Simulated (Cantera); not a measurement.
Cantera with NASA thermochemical tables; ideal gases at 1 bar, condensed phases pure. Values are per mole of reaction as written; species without (g) are pure solids or liquids, kept so even where they would boil at 1 bar.

NO₂(g) + 5 H₂O(g) + Cr₂O₃ = 10 OH(g) + Cr₂N, with ΔH° = 2578.0 kJ and ΔS° = 638.4 J/K at 300 K.

Question: How far is the shortcut ΔG° ≈ ΔH°(300 K) − T·ΔS°(300 K) from the full temperature-dependent value at 950, 1025, 1100, 1175, 1250, 1325 K?

Answer: 
```csv
T (K),shortcut (kJ),full (kJ),difference (kJ),difference in log10 K
950,1971.5,1955.7,15.8,-0.87
1025,1923.6,1905.2,18.5,-0.94
1100,1875.8,1854.6,21.2,-1.01
1175,1827.9,1803.9,23.9,-1.06
1250,1780.0,1753.2,26.8,-1.12
1325,1732.1,1702.5,29.6,-1.17
```
The shortcut ignores the heat-capacity change of the reaction.
